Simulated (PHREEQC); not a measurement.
PHREEQC input (ion-association model, phreeqc.dat):

```
SOLUTION 1
  temp 20
  units mmol/kgw
  pH 7 charge
  S(6) 22.1
  Cu(2) 3.1
  Cl 9.6
  Na 38
END
```

Output (species under 1e-10 mol/kgw left out):

```
Initial solution 1.

-----------------------------Solution composition------------------------------

	Elements           Molality       Moles

	Cl                9.600e-03   9.600e-03
	Cu(2)             3.100e-03   3.100e-03
	Na                3.800e-02   3.800e-02
	S(6)              2.210e-02   2.210e-02

----------------------------Description of solution----------------------------

                                       pH  =   2.303      Charge balance
                                       pe  =   4.000
    Specific Conductance (µS/cm,  20°C)  = 5517
                        Density (g/cm³)  =   1.00125
                               Volume (L)  =   1.00229
                        Activity of water  =   0.999
                 Ionic strength (mol/kgw)  =   6.443e-02
                       Mass of water (kg)  =   1.000e+00
                 Total alkalinity (eq/kg)  =  -9.600e-03
                       Temperature (°C)  =  20.00
                  Electrical balance (eq)  =   2.926e-11
 Percent error, 100*(Cat-|An|)/(Cat+|An|)  =   0.00
                               Iterations  =   9
                                  Total H  = 1.110220e+02
                                  Total O  = 5.559462e+01

----------------------------Distribution of species----------------------------

                                               Log       Log       Log    mole V
   Species          Molality    Activity  Molality  Activity     Gamma  cm³/mol

   H+              5.889e-03   4.973e-03    -2.230    -2.303    -0.073      0.00
   H2O             5.551e+01   9.987e-01     1.744    -0.001     0.000     18.05
Cl            9.600e-03
   Cl-             9.582e-03   7.655e-03    -2.019    -2.116    -0.098     18.11
   CuCl+           1.746e-05   1.398e-05    -4.758    -4.854    -0.096      2.25
   CuCl2           5.362e-08   5.442e-08    -7.271    -7.264     0.006     24.79
Cu(2)         3.100e-03
   Cu+2            1.916e-03   8.706e-04    -2.718    -3.060    -0.343    -26.04
   CuSO4           1.167e-03   1.184e-03    -2.933    -2.927     0.006     12.42
   CuCl+           1.746e-05   1.398e-05    -4.758    -4.854    -0.096      2.25
   CuCl2           5.362e-08   5.442e-08    -7.271    -7.264     0.006     24.79
   CuOH+           2.182e-09   1.748e-09    -8.661    -8.757    -0.096     (0)
Na            3.800e-02
   Na+             3.677e-02   2.985e-02    -1.434    -1.525    -0.091     -1.45
   NaSO4-          1.226e-03   9.995e-04    -2.912    -3.000    -0.089     15.82
S(6)          2.210e-02
   SO4-2           1.600e-02   6.899e-03    -1.796    -2.161    -0.365     14.60
   HSO4-           3.711e-03   2.998e-03    -2.431    -2.523    -0.093     40.10
   NaSO4-          1.226e-03   9.995e-04    -2.912    -3.000    -0.089     15.82
   CuSO4           1.167e-03   1.184e-03    -2.933    -2.927     0.006     12.42

------------------------------Saturation indices-------------------------------

  Phase               SI** log IAP   log K(293 K,   1 atm)

  H2(g)           -12.65    -15.73   -3.09  H2
  H2O(g)           -1.63     -0.00    1.63  H2O
  Halite           -5.21     -3.64    1.57  NaCl
  O2(g)           -59.70    -62.55   -2.85  O2

**For a gas, SI = log10(fugacity). Fugacity = pressure * phi / 1 atm.
  For ideal gases, phi = 1.
```

Precipitation was switched off in this run. Rows of some solids may be left out of the saturation table. The pe isn't typed and stays at its default of 4, so the indices of metals, sulfur and redox gases mean little.
